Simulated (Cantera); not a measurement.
A closed system holds: 1 mol C2F6, 0.43 mol F2, 0.091 mol H2, at 2377 °C and 85.0 mbar.

Cantera equilibrium calculation (NASA polynomials, part measured and part estimated; ideal gas, pure solids and liquids). Candidate condensed phases: C, C6H6, C7H8, C8H18; 95 gas species. The feed counts by its element totals alone. The tables' values for C2F4 are old estimates; treat these amounts as uncertain. Gases not in the tables: C2F6 and larger saturated fluorocarbons. The numbers say what is thermodynamically allowed, not how fast it happens.

Q: What is the equilibrium state?

A: 
| Item | Result |
|---|---|
| x(F) | 0.487 |
| x(CF2) | 0.374 |
| x(CF4) | 0.0693 |
| x(HF) | 0.0428 |
| x(CF3) | 0.0160 |
| x(CF) | 0.0108 |
| x(C2F2) | 3.01e-5 |
| x(C2F4) | 1.07e-5 |
| x(F2) | 7.69e-6 |
| gas amount | 4.249 mol |
| log10 activity of C(graphite) (absent) | -0.36 |
